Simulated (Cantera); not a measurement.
Cantera run:

```python
import numpy as np
import cantera as ct

gas_names = """
    Electron C C+ C- CF CF+ CF2 CF2+ CF3 CF3+ CF4 C2 C2+ C2- C2F2 C2F4 C3 C4 C5 F F+ F- F2
""".split()
cond_names = """
    C(gr)
""".split()


def load(file, names, dense=False):
    # The tables refer to 1 bar. Condensed volumes are neglected.
    table = {s.name: s for s in ct.Species.list_from_file(file)}
    out = []
    for n in names:
        d = dict(table[n].input_data)
        d["thermo"] = dict(d["thermo"], **{"reference-pressure": 1e5})
        if dense:
            d["equation-of-state"] = {"model": "constant-volume", "density": "1e6 g/cm^3"}
        out.append(ct.Species.from_dict(d))
    return out


gas = ct.Solution(thermo="ideal-gas", species=load("nasa_gas.yaml", gas_names))
cond = {s.name: ct.Solution(thermo="fixed-stoichiometry", species=[s], name=s.name)
        for s in load("nasa_condensed.yaml", cond_names, dense=True)}
atoms = {
    'CF4': {'C': 1, 'F': 4},
    'F2': {'F': 2},
}
top_T = {'C(gr)': 4500}  # K; cautious upper limits of use, not melting points


def equilibrate(T, P, feed):
    n = {}
    for name, mol in feed.items():
        for a, k in atoms[name].items():
            n[a] = n.get(a, 0.0) + k * mol
    gas.TPX = T, P, n
    mass = sum(n.values()) * gas.mean_molecular_weight
    gas.equilibrate("TP")
    valid = [c for c in cond.values() if c.min_temp <= T <= top_T.get(c.name, c.max_temp)]
    mix = ct.Mixture([(gas, mass / gas.mean_molecular_weight)] + [(c, 0.0) for c in valid])
    mix.T, mix.P = T, P
    mix.equilibrate("TP", solver="vcs", rtol=1e-11, max_steps=5000)
    return mix


results = []
feed = {'CF4': 1, 'F2': 0.3}  # mol
P = 66  # Pa
for T in [2000, 2500, 3000, 3500, 4000, 4500, 5000]:
    mix = equilibrate(T, P, feed)
    results.append((T, P, feed, dict(zip(mix.species_names, mix.species_moles))))
    x = sorted(zip(gas.X, gas.species_names), reverse=True)
    print(f"T = {T:g} K  P = {P:g} Pa  gas = {mix.phase_moles(0):.4g} mol")
    print("   x: " + "  ".join(f"{s} {v:.3e}" for v, s in x if v > 0.001))
    print("   condensed (mol): " + ("  ".join(f"{mix.phase(i).name} {mix.phase_moles(i):.4g}"
          for i in range(1, mix.n_phases) if mix.phase_moles(i) > 1e-12) or "none"))
```

Output:

```
T = 2000 K  P = 66 Pa  gas = 1.87 mol
   x: F 4.652e-01  CF4 4.603e-01  CF2 6.949e-02  CF3 4.918e-03
   condensed (mol): none
T = 2500 K  P = 66 Pa  gas = 4.335 mol
   x: F 9.074e-01  CF2 6.179e-02  CF 2.963e-02
   condensed (mol): C(gr) 0.5915
T = 3000 K  P = 66 Pa  gas = 4.975 mol
   x: F 8.792e-01  CF 4.291e-02  C3 3.551e-02  C 3.240e-02  C2 8.549e-03  CF2 1.301e-03
   condensed (mol): none
T = 3500 K  P = 66 Pa  gas = 5.503 mol
   x: F 8.279e-01  C 1.562e-01  CF 7.993e-03  C2 5.977e-03  C3 1.852e-03
   condensed (mol): none
T = 4000 K  P = 66 Pa  gas = 5.592 mol
   x: F 8.217e-01  C 1.768e-01
   condensed (mol): none
T = 4500 K  P = 66 Pa  gas = 5.6 mol
   x: F 8.213e-01  C 1.781e-01
   condensed (mol): none
T = 5000 K  P = 66 Pa  gas = 5.605 mol
   x: F 8.206e-01  C 1.774e-01
   condensed (mol): none
```

These are equilibrium values from Cantera (NASA tables, ideal gas, pure condensed phases), not measurements of a reactor. Gases not in the tables: C2F6 and larger saturated fluorocarbons.
